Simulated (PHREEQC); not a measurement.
PHREEQC input (ion-association model, wateq4f.dat):

```
SOLUTION 1
  temp 30
  units mol/kgw
  pH 7 charge
  Cl 0.219
  Cd 0.069
  Li 0.081
END
```

Output (species under 1e-10 mol/kgw left out):

```
Initial solution 1.

-----------------------------Solution composition------------------------------

	Elements           Molality       Moles

	Cd                6.900e-02   6.900e-02
	Cl                2.190e-01   2.190e-01
	Li                8.100e-02   8.100e-02

----------------------------Description of solution----------------------------

                                       pH  =   5.457      Charge balance
                                       pe  =   4.000
                        Activity of water  =   0.995
                 Ionic strength (mol/kgw)  =   1.544e-01
                       Mass of water (kg)  =   1.000e+00
                 Total alkalinity (eq/kg)  =   3.747e-15
                       Temperature (°C)  =  30.00
                  Electrical balance (eq)  =   2.221e-11
 Percent error, 100*(Cat-|An|)/(Cat+|An|)  =   0.00
                               Iterations  =   8
                                  Total H  = 1.110124e+02
                                  Total O  = 5.550622e+01

----------------------------Distribution of species----------------------------

                                               Log       Log       Log    mole V
   Species          Molality    Activity  Molality  Activity     Gamma  cm³/mol

   H+              4.330e-06   3.492e-06    -5.363    -5.457    -0.093      0.00
   OH-             5.680e-09   4.123e-09    -8.246    -8.385    -0.139     (0)
   H2O             5.551e+01   9.950e-01     1.744    -0.002     0.000     18.09
Cd            6.900e-02
   CdCl+           4.359e-02   3.296e-02    -1.361    -1.482    -0.121     (0)
   CdCl2           1.410e-02   1.461e-02    -1.851    -1.835     0.015     (0)
   Cd+2            9.939e-03   3.252e-03    -2.003    -2.488    -0.485     (0)
   CdCl3-          1.371e-03   1.037e-03    -2.863    -2.984    -0.121     (0)
   CdOHCl          4.157e-06   4.308e-06    -5.381    -5.366     0.015     (0)
   CdOH+           1.467e-07   1.110e-07    -6.834    -6.955    -0.121     (0)
   Cd2OH+3         2.053e-08   1.662e-09    -7.688    -8.779    -1.092     (0)
Cl            2.190e-01
   Cl-             1.431e-01   1.044e-01    -0.844    -0.981    -0.137     (0)
   CdCl+           4.359e-02   3.296e-02    -1.361    -1.482    -0.121     (0)
   CdCl2           1.410e-02   1.461e-02    -1.851    -1.835     0.015     (0)
   CdCl3-          1.371e-03   1.037e-03    -2.863    -2.984    -0.121     (0)
   CdOHCl          4.157e-06   4.308e-06    -5.381    -5.366     0.015     (0)
Li            8.100e-02
   Li+             8.100e-02   6.233e-02    -1.092    -1.205    -0.114     (0)

------------------------------Saturation indices-------------------------------

  Phase               SI** log IAP   log K(303 K,   1 atm)

  Cd(gamma)       -23.86    -10.49   13.37  Cd
  Cd(OH)2          -5.23      8.42   13.65  Cd(OH)2
  Cd(OH)2(a)       -5.06      8.42   13.48  Cd(OH)2
  CdCl2            -3.72     -4.45   -0.73  CdCl2
  CdCl2:2.5H2O     -2.54     -4.46   -1.92  CdCl2:2.5H2O
  CdCl2:H2O        -2.72     -4.45   -1.73  CdCl2:H2O
  CdMetal         -23.76    -10.49   13.27  Cd
  CdOHCl           -1.44      1.99    3.43  CdOHCl
  H2(g)           -18.91    -22.09   -3.17  H2
  H2O(g)           -1.38     -0.00    1.38  H2O
  Monteponite      -5.05      8.42   13.47  CdO
  O2(g)           -43.70    -46.63   -2.93  O2

**For a gas, SI = log10(fugacity). Fugacity = pressure * phi / 1 atm.
  For ideal gases, phi = 1.
```

Precipitation was switched off in this run. Species that the database lacks are ignored. Rows of some solids may be left out of the saturation table. The pe isn't typed and stays at its default of 4, so the indices of metals, sulfur and redox gases mean little.
